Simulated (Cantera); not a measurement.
Cantera with NASA thermochemical tables; ideal gases at 1 bar, condensed phases pure. Values are per mole of reaction as written; species without (g) are pure solids or liquids, kept so even where they would boil at 1 bar.

Task: Between 300 and 998 K, where is each reaction favourable under standard conditions?
- 2 NO2(g) + 4 Hg(g) ⇌ 4 HgO + N2(g)

Result: 
- 2 NO2(g) + 4 Hg(g) ⇌ 4 HgO + N2(g): ΔG° is -465 kJ at 300 K and -3 kJ at 998 K; it stays negative (K > 1). ΔH° is -628 kJ and ΔS° -627 J/K at 998 K.
